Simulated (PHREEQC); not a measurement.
Part of a PHREEQC output (ion-association model, wateq4f.dat) (species under 1e-09 mol/kgw left out):

```
Initial solution 1.

-----------------------------Solution composition------------------------------

	Elements           Molality       Moles

	Cs                2.700e-04   2.700e-04
	F                 9.903e-01   9.903e-01
	N(-3)             3.200e-01   3.200e-01
	P                 2.400e-02   2.400e-02
	Si                1.600e-01   1.600e-01

----------------------------Description of solution----------------------------

                                       pH  =   1.956      Charge balance
                                       pe  =   4.000
                        Activity of water  =   0.991
                 Ionic strength (mol/kgw)  =   4.948e-01
                       Mass of water (kg)  =   1.000e+00
                 Total alkalinity (eq/kg)  =  -6.940e-01
                       Temperature (°C)  =  25.00
                  Electrical balance (eq)  =  -4.663e-15
 Percent error, 100*(Cat-|An|)/(Cat+|An|)  =  -0.00
                               Iterations  =  14
                                  Total H  = 1.123944e+02
                                  Total O  = 5.560222e+01

----------------------------Distribution of species----------------------------

                                               Log       Log       Log    mole V
   Species          Molality    Activity  Molality  Activity     Gamma  cm³/mol

   H+              1.449e-02   1.108e-02    -1.839    -1.956    -0.116      0.00
   H2O             5.551e+01   9.907e-01     1.744    -0.004     0.000     18.07
Cs            2.700e-04
   Cs+             2.700e-04   1.979e-04    -3.569    -3.704    -0.135     (0)
F             9.903e-01
   SiF6-2          1.600e-01   3.454e-02    -0.796    -1.462    -0.666     (0)
   HF              2.388e-02   2.676e-02    -1.622    -1.573     0.049     (0)
   F-              2.543e-03   1.610e-03    -2.595    -2.793    -0.198     (0)
   H2F2            1.665e-03   1.866e-03    -2.779    -2.729     0.049     (0)
   HF2-            2.610e-04   1.653e-04    -3.583    -3.782    -0.198     (0)
N(-3)         3.200e-01
   NH4+            3.200e-01   2.346e-01    -0.495    -0.630    -0.135     (0)
   NH3             1.207e-08   1.207e-08    -7.918    -7.918     0.000     (0)
P             2.400e-02
   H3PO4           1.205e-02   1.350e-02    -1.919    -1.870     0.049     (0)
   H2PO4-          1.195e-02   8.277e-03    -1.923    -2.082    -0.160     (0)
   HPO4-2          2.149e-07   4.639e-08    -6.668    -7.334    -0.666     (0)
Si            1.600e-01
   SiF6-2          1.600e-01   3.454e-02    -0.796    -1.462    -0.666     (0)
   H4SiO4          7.465e-08   8.366e-08    -7.127    -7.077     0.049     (0)

------------------------------Saturation indices-------------------------------

  Phase               SI** log IAP   log K(298 K,   1 atm)

  Chalcedony       -3.52     -7.07   -3.55  SiO2
  Cristobalite     -3.48     -7.07   -3.59  SiO2
  H2(g)           -11.91    -15.06   -3.15  H2
  H2O(g)           -1.51     -0.00    1.51  H2O
  NH3(g)           -9.69     -7.92    1.77  NH3
  O2(g)           -59.37    -62.27   -2.89  O2
  Quartz           -3.09     -7.07   -3.98  SiO2
  Silicagel        -4.05     -7.07   -3.02  SiO2
  SiO2(a)          -4.36     -7.07   -2.71  SiO2

**For a gas, SI = log10(fugacity). Fugacity = pressure * phi / 1 atm.
  For ideal gases, phi = 1.
```

**Question.** What share of the F does its main species hold, and what mean charge does dissolved F carry?

**Answer.** SiF6-2 holds 97 % of the F; over all its species the charge per F is -0.33.

This is a speciation only: nothing precipitates in the calculation. H3PO4, which wateq4f.dat lacks, is added to it with the constant of phreeqc.dat. SiF6-2 is the database's only silicon fluoride. Rows of some solids may be left out of the saturation table. The pe isn't typed and stays at its default of 4, so the indices of metals, sulfur and redox gases mean little.
